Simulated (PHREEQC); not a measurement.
## Arsenic or selenium liquor: an equilibrium model

Make-up at 25 °C: 1.4 mmol/kgw NaAsO2. Closed to the air; pH follows from the charge balance.

All values are PHREEQC results (ion-association model, wateq4f.dat), not measurements.

Precipitation was switched off in this run.

### Question
Estimate the pH, ionic strength.

### Answer
pH 10.11; ionic strength 0.00140 mol/kgw.

### Question
In which forms is As present?

### Answer
H2AsO3- 90 %, H3AsO3 9.6 % of the As.

Species that the database lacks are ignored.
